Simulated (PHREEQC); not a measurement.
**Acid mine or pickling water: speciation**

Synthetic water in mg/kgw, 25 °C, pH 2.88, pe 10.6: Na 156; K 78.5; Ca 96.4; Mg 68.9; Cl 35.6; S(6) as SO4 1020; Li 0.194; Mn(2) 0.211; Sr 4.7; Fe(3) 1.82; F 0.147; Cu(2) 4.66.

Valence states are taken as typed.

The numbers come from PHREEQC with the ion-association model, wateq4f.dat.

Task: Give the saturation index SI = log(IAP/K) of Epsomite (MgSO4:7H2O), Chalcanthite (CuSO4:5H2O), Jarosite-Na (NaFe3(SO4)2(OH)6), Fe(OH)3(a) (Fe(OH)3), before anything precipitates. Which could form?

Result: Epsomite -3.23; Chalcanthite -4.30; Jarosite-Na -3.59; Fe(OH)3(a) -2.64. All of them are undersaturated. (pH 2.88.)

Fluoro complexes past AlF4- and FeF3 are missing from the database.
